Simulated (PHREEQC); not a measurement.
## Acid mine or pickling water (model solution)

A made-up water analysis in mmol/kgw, 17 °C, pH 2.56, pe 10.1:

```json
[
 {"constituent": "Na", "mmol/kgw": "3.99"},
 {"constituent": "K", "mmol/kgw": "0.59"},
 {"constituent": "Ca", "mmol/kgw": "0.704"},
 {"constituent": "Mg", "mmol/kgw": "0.802"},
 {"constituent": "Cl", "mmol/kgw": "0.659"},
 {"constituent": "S(6)", "mmol/kgw": "6.35"},
 {"constituent": "Mn(2)", "mmol/kgw": "0.079"},
 {"constituent": "Ba", "mmol/kgw": "0.00242"},
 {"constituent": "Fe(3)", "mmol/kgw": "0.0157"},
 {"constituent": "B", "mmol/kgw": "0.0178"}
]
```

Valence states are taken as typed.

Computed with PHREEQC (ion-association model, phreeqc.dat).

Question: Give the saturation index SI = log(IAP/K) of Goethite (FeOOH), Hematite (Fe2O3), Gypsum (CaSO4:2H2O), before anything precipitates. Which could form?

Answer: Goethite +1.99; Hematite +5.94; Gypsum -1.42. Supersaturated: Goethite, Hematite. (pH 2.56.)

A positive SI says that a solid can form, not how fast.
